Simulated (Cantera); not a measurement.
Standard-state values (1 bar) from the NASA 1993 polynomials, evaluated with Cantera. Values are per mole of reaction as written; species without (g) are pure solids or liquids, kept so even where they would boil at 1 bar.

2 NH3(g) + 3 HgO → 3 H2O(g) + 3 Hg + 2 N(g), with ΔH° = 584.2 kJ and ΔS° = 504.9 J/K at 300 K.

How far is the shortcut ΔG° ≈ ΔH°(300 K) − T·ΔS°(300 K) from the full temperature-dependent value at 598, 648, 698, 748, 798 K?


| T (K) | shortcut (kJ) | full (kJ) | difference (kJ) | difference in log10 K |
|---|---|---|---|---|
| 598 | 282.2 | 281.4 | 0.8 | -0.07 |
| 648 | 257.0 | 256.1 | 0.8 | -0.07 |
| 698 | 231.7 | 231.0 | 0.7 | -0.05 |
| 748 | 206.5 | 206.0 | 0.5 | -0.03 |
| 798 | 181.2 | 181.1 | 0.2 | -0.01 |
The shortcut ignores the heat-capacity change of the reaction.
